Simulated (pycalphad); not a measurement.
Computed with pycalphad from the COST 507 light-alloy database (1999), at 1 atm. The data set is of 1999 and partly superseded. Phase fractions are per mole of atoms. Diffusion is slow at the low end, where real alloys seldom reach equilibrium.

Task: Give the equilibrium state of Al-0.36Si-15.74Mn (at.%) at 530 K.

Result: AL6MN, fraction 0.796, with no Si, 14.3 Mn at.%; AL4MN, fraction 0.111, with no Si, 20.0 Mn at.%; ALMNSI_BETA, fraction 0.094, with 3.8 Si, 23.1 Mn at.%.

Task: Give the equilibrium state of Al-0.36Si-15.74Mn (at.%) at 1050 K.

Result: 
```
T = 1050.00 K, P = 101325 Pa, N = 1 mol of atoms
G = -57267 J/mol, H = 9898 J/mol, S = 63.97 J/(mol K)  (SER reference)
chemical potentials (J/mol): Al -46887, Si -76008, Mn -112164
phase             fraction      x(Al)      x(Si)      x(Mn)
AL4MN               0.6741     0.8000       none     0.2000
LIQUID              0.2782     0.9534     0.0050     0.0416
ALMNSI_BETA         0.0477     0.7229     0.0463     0.2308
```

Database names, with the compositions (at.%) that they take in these runs: AL4MN: Al 80 Mn 20; ALMNSI_BETA: Al 72 Mn 23 Si 4; AL6MN: Al 86 Mn 14. An entry "none" or "no" means that the model of the phase leaves that element out.
